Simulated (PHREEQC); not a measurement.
PHREEQC input (ion-association model, phreeqc.dat):

```
SOLUTION 1
  temp 25
  units mmol/kgw
  pH 7 charge
  F 38.438
  N(-3) 22.146
  Si 0.073
END
```

Output (species under 1e-08 mol/kgw left out):

```
Initial solution 1.

-----------------------------Solution composition------------------------------

	Elements           Molality       Moles

	F                 3.844e-02   3.844e-02
	N(-3)             2.215e-02   2.215e-02
	Si                7.300e-05   7.300e-05

----------------------------Description of solution----------------------------

                                       pH  =   3.285      Charge balance
                                       pe  =   4.000
    Specific Conductance (µS/cm,  25°C)  = 2735
                        Density (g/cm³)  =   0.99761
                               Volume (L)  =   1.00355
                        Activity of water  =   0.999
                 Ionic strength (mol/kgw)  =   2.281e-02
                       Mass of water (kg)  =   1.000e+00
                 Total alkalinity (eq/kg)  =  -1.629e-02
                       Temperature (°C)  =  25.00
                  Electrical balance (eq)  =  -5.731e-14
 Percent error, 100*(Cat-|An|)/(Cat+|An|)  =  -0.00
                               Iterations  =  11
                                  Total H  = 1.111170e+02
                                  Total O  = 5.550622e+01

----------------------------Distribution of species----------------------------

                                               Log       Log       Log    mole V
   Species          Molality    Activity  Molality  Activity     Gamma  cm³/mol

   H+              5.862e-04   5.185e-04    -3.232    -3.285    -0.053      0.00
   H2O             5.551e+01   9.990e-01     1.744    -0.000     0.000     18.07
F             3.844e-02
   F-              2.142e-02   1.841e-02    -1.669    -1.735    -0.066     -1.20
   HF              1.424e-02   1.432e-02    -1.846    -1.844     0.002     12.50
   HF2-            1.171e-03   1.012e-03    -2.932    -2.995    -0.063     22.17
   SiF6-2          7.300e-05   4.135e-05    -4.137    -4.384    -0.247     43.02
N(-3)         2.215e-02
   NH4+            2.215e-02   1.891e-02    -1.655    -1.723    -0.069     18.06
   NH3             2.068e-08   2.079e-08    -7.685    -7.682     0.002     24.42
Si            7.300e-05
   SiF6-2          7.300e-05   4.135e-05    -4.137    -4.384    -0.247     43.02

------------------------------Saturation indices-------------------------------

  Phase               SI** log IAP   log K(298 K,   1 atm)

  Chalcedony       -7.46    -11.01   -3.55  SiO2
  H2(g)           -14.62    -17.72   -3.10  H2
  H2O(g)           -1.50     -0.00    1.50  H2O
  NH3(g)           -9.48     -7.68    1.80  NH3
  O2(g)           -54.05    -56.94   -2.89  O2
  Quartz           -7.03    -11.01   -3.98  SiO2
  SiO2(a)          -8.30    -11.01   -2.71  SiO2

**For a gas, SI = log10(fugacity). Fugacity = pressure * phi / 1 atm.
  For ideal gases, phi = 1.
```

Precipitation was switched off in this run. SiF6-2 is the database's only silicon fluoride. Rows of some solids may be left out of the saturation table. The pe isn't typed and stays at its default of 4, so the indices of metals, sulfur and redox gases mean little. The printed conductance leaves out ions that have no diffusion coefficient in the database.
